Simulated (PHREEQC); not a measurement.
Part of a PHREEQC output (ion-association model, wateq4f.dat) (species under 1e-09 mol/kgw left out):

```
Initial solution 1.

-----------------------------Solution composition------------------------------

	Elements           Molality       Moles

	Br                1.500e-02   1.500e-02
	C(4)              3.527e-04   3.527e-04  Equilibrium with CO2(g)
	N(-3)             1.500e-02   1.500e-02

----------------------------Description of solution----------------------------

                                       pH  =   4.898      Charge balance
                                       pe  =   4.000
                        Activity of water  =   0.999
                 Ionic strength (mol/kgw)  =   1.501e-02
                       Mass of water (kg)  =   1.000e+00
                 Total alkalinity (eq/kg)  =  -3.757e-15
                       Total CO2 (mol/kg)  =   3.527e-04
                       Temperature (°C)  =  25.00
                  Electrical balance (eq)  =   3.386e-15
 Percent error, 100*(Cat-|An|)/(Cat+|An|)  =   0.00
                               Iterations  =   7
                                  Total H  = 1.110725e+02
                                  Total O  = 5.550694e+01

----------------------------Distribution of species----------------------------

                                               Log       Log       Log    mole V
   Species          Molality    Activity  Molality  Activity     Gamma  cm³/mol

   H+              1.406e-05   1.265e-05    -4.852    -4.898    -0.046      0.00
   H2O             5.551e+01   9.995e-01     1.744    -0.000     0.000     18.07
Br            1.500e-02
   Br-             1.500e-02   1.327e-02    -1.824    -1.877    -0.053     (0)
C(4)          3.527e-04
   CO2             3.393e-04   3.405e-04    -3.469    -3.468     0.002     (0)
   HCO3-           1.346e-05   1.196e-05    -4.871    -4.922    -0.051     (0)
N(-3)         1.500e-02
   NH4+            1.500e-02   1.326e-02    -1.824    -1.877    -0.053     (0)
   NH3             5.975e-07   5.975e-07    -6.224    -6.224     0.000     (0)

------------------------------Saturation indices-------------------------------

  Phase               SI** log IAP   log K(298 K,   1 atm)

  CO2(g)           -2.00     -3.47   -1.47  CO2
  H2(g)           -17.80    -20.95   -3.15  H2
  H2O(g)           -1.51     -0.00    1.51  H2O
  NH3(g)           -7.99     -6.22    1.77  NH3
  O2(g)           -47.60    -50.49   -2.89  O2

**For a gas, SI = log10(fugacity). Fugacity = pressure * phi / 1 atm.
  For ideal gases, phi = 1.
```

Problem. What share of the C does its main species hold, and what mean charge does dissolved C carry?

Solution. CO2 holds 96 % of the C; over all its species the charge per C is -0.04.

No solid was allowed to form. Species that the database lacks are ignored. Rows of some solids may be left out of the saturation table. The pe isn't typed and stays at its default of 4, so the indices of metals, sulfur and redox gases mean little.
